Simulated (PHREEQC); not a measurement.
Metal-bearing waste water

A solution holds 0.0021 mol/kgw CuSO4, 0.21 mol/kgw NaH2PO4 and 5.9e-05 mol/kgw NaCl, at 25 °C. Closed to the air; pH follows from the charge balance.

All values are PHREEQC results (ion-association model, wateq4f.dat), not measurements.

Each row changes one thing in this solution. Precipitation was switched off in this run.

```tsv
case	pH	ionic strength (mol/kgw)	SO4-2 (mol/kgw)	H3PO4 (mol/kgw)	HPO4-2 (mol/kgw)	NaSO4- (mol/kgw)	SI of Tenorite (CuO)	SI of Cu(OH)2 (Cu(OH)2)
as made	4.40	0.218	0.00157	0.000869	0.000824	0.000467	-2.02	-3.04
NaCl left out	4.40	0.218	0.00157	0.000869	0.000824	0.000467	-2.02	-3.04
temperature from 25 to 90 °C	4.43	0.218	0.00150	0.00145	0.00136	0.000529	-0.02	-1.04
temperature from 25 to 70 °C	4.42	0.218	0.00152	0.00126	0.00118	0.000518	-0.54	-1.56
0.052 mol/kgw NaHCO3 added	5.95	0.288	0.00157	2.02e-5	0.0272	0.000517	+0.41	-0.61
NaH2PO4 from 0.21 to 0.42 mol/kgw	4.31	0.428	0.00141	0.00189	0.00164	0.000657	-2.27	-3.29
diluted 5-fold with water	4.56	0.0438	0.000374	0.000139	0.000165	3.75e-5	-2.18	-3.20
temperature from 25 to 40 °C	4.41	0.218	0.00155	0.000993	0.000938	0.000488	-1.47	-2.49
temperature from 25 to 10 °C	4.38	0.218	0.00160	0.000749	0.000716	0.000442	-2.63	-3.65
```

Some of these states are supersaturated (in Cu3(PO4)2:3H2O, Malachite, for instance). H3PO4, which wateq4f.dat lacks, is added to it with the constant of phreeqc.dat. Away from 25 °C the constants follow the database's enthalpies or fits; those with neither stay at their 25 °C values. The database has no phosphate complexes of Cu.
